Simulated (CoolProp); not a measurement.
A simple Rankine cycle with R1234yf: condensing at 302.15 K, boiler at 2.73 MPa, turbine inlet 409 K, turbine efficiency 0.6, pump efficiency 0.7, no recuperator. Each further row changes one setting.

The numbers come from the reference Helmholtz-energy equation of state, Lemmon 2022 in CoolProp.

```tsv
case	thermal efficiency (%)	net work (kJ/kg)	heat in (kJ/kg)	turbine exit temperature (K)	volume ratio over the turbine
as stated	6.7	15.8	235	375.2	3.88
condensing temperature 294.15 K	7.7	18.9	246	370.6	4.86
boiler pressure 1.91 MPa	5.1	12.6	245	386.9	2.59
turbine efficiency 0.5	5.4	12.7	235	378.0	3.91
```
